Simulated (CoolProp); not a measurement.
R1123 at 293.15 K and 7.71 MPa is throttled through a valve to 2.84 MPa with no heat exchange. Each further row changes one setting.

Values from CoolProp's reference Helmholtz-energy equation of state, Akasaka 2020.

| case | temperature change (K) | final phase | final density (kg/m³) |
|---|---|---|---|
| as stated | … | liquid | … |
| outlet pressure 0.852 MPa | … | two-phase, vapour fraction 0.225 | … |
| outlet pressure 3.69 MPa | … | liquid | … |

Some entries are withheld; supply them.


- as stated, temperature change (K): -1.0
- as stated, final density (kg/m³): 1040
- outlet pressure 0.852 MPa, temperature change (K): -28.0
- outlet pressure 0.852 MPa, final density (kg/m³): 151
- outlet pressure 3.69 MPa, temperature change (K): -0.8
- outlet pressure 3.69 MPa, final density (kg/m³): 1050
